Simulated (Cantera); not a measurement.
A freely propagating, adiabatic, planar premixed flame of CO : H2 : CH4 : O2 : N2 : H2O = 1 : 1 : 0.13 : 1.31 : 4.93 : 0.65 (molar parts), equivalence ratio 0.96, unburnt at 675 K and 500000 Pa; mixture-averaged transport, grid criteria slope 0.08 and curve 0.16, no radiation.

Model: GRI-Mech 3.0 (53 species, 325 reactions), integrated in Cantera. Burning velocities carry a grid error of a few per cent, more on coarse grids.

Q: Predict: laminar burning velocity; thermal thickness; peak x(H2O2); peak x(CH2O).

A: 
```json
{
 "laminar_burning_velocity": "227 cm/s",
 "thermal_thickness": "0.0763 mm",
 "peak x(H2O2)": "0.000127",
 "peak x(CH2O)": "0.000247"
}
```
